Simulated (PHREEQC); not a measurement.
Part of a PHREEQC output (ion-association model, phreeqc.dat) (species under 1e-09 mol/kgw left out):

```
Initial solution 1.

-----------------------------Solution composition------------------------------

	Elements           Molality       Moles

	Cl                3.860e-04   3.860e-04
	Fe(3)             8.200e-05   8.200e-05
	K                 1.400e-04   1.400e-04
	N(5)              9.800e-03   9.800e-03

----------------------------Description of solution----------------------------

                                       pH  =   2.049      Charge balance
                                       pe  =   4.000
    Specific Conductance (µS/cm,  70°C)  = 8549
                        Density (g/cm³)  =   0.97808
                               Volume (L)  =   1.02307
                        Activity of water  =   1.000
                 Ionic strength (mol/kgw)  =   1.029e-02
                       Mass of water (kg)  =   1.000e+00
                 Total alkalinity (eq/kg)  =  -9.964e-03
                       Temperature (°C)  =  70.00
                  Electrical balance (eq)  =   1.333e-17
 Percent error, 100*(Cat-|An|)/(Cat+|An|)  =   0.00
                               Iterations  =  12
                                  Total H  = 1.110224e+02
                                  Total O  = 5.553569e+01

----------------------------Distribution of species----------------------------

                                               Log       Log       Log    mole V
   Species          Molality    Activity  Molality  Activity     Gamma  cm³/mol

   H+              9.876e-03   8.938e-03    -2.005    -2.049    -0.043      0.00
   H2O             5.551e+01   9.997e-01     1.744    -0.000     0.000     18.43
Cl            3.860e-04
   Cl-             3.857e-04   3.436e-04    -3.414    -3.464    -0.050     17.86
   FeCl+2          3.037e-07   1.945e-07    -6.518    -6.711    -0.193     (0)
Fe(3)         8.200e-05
   FeOH+2          6.114e-05   3.917e-05    -4.214    -4.407    -0.193     (0)
   Fe+3            1.332e-05   5.428e-06    -4.876    -5.265    -0.390     (0)
   Fe(OH)2+        7.134e-06   6.390e-06    -5.147    -5.194    -0.048     (0)
   FeCl+2          3.037e-07   1.945e-07    -6.518    -6.711    -0.193     (0)
   Fe2(OH)2+4      5.115e-08   8.206e-09    -7.291    -8.086    -0.795     (0)
K             1.400e-04
   K+              1.400e-04   1.247e-04    -3.854    -3.904    -0.050      9.92
N(5)          9.800e-03
   NO3-            9.800e-03   8.707e-03    -2.009    -2.060    -0.051     31.97

------------------------------Saturation indices-------------------------------

  Phase               SI** log IAP   log K(343 K,   1 atm)

  Fe(OH)3(a)       -4.01      0.88    4.89  Fe(OH)3
  Goethite          3.27      0.88   -2.39  FeOOH
  H2(g)           -12.28    -15.42   -3.14  H2
  H2O(g)           -0.52     -0.00    0.51  H2O
  Hematite          8.73      1.76   -6.97  Fe2O3
  O2(g)           -45.84    -48.93   -3.09  O2
  Sylvite          -8.46     -7.37    1.10  KCl

**For a gas, SI = log10(fugacity). Fugacity = pressure * phi / 1 atm.
  For ideal gases, phi = 1.
```

### Question
What share of the Fe does its main species hold, and what mean charge does dissolved Fe carry?

### Answer
FeOH+2 holds 75 % of the Fe; over all its species the charge per Fe is 2.08.

This is a speciation only: nothing precipitates in the calculation. Saturation is exceeded, for instance for Hematite (slow to form), Goethite (slow to form); the values hold only as long as no solid forms. Species that the database lacks are ignored. At this temperature some constants are extrapolated from 25 °C, and those without enthalpy data are left unchanged. Rows of some solids may be left out of the saturation table. The pe isn't typed and stays at its default of 4, so the indices of metals, sulfur and redox gases mean little. Solids whose constants lack an enthalpy keep their 25 °C log K in the table.
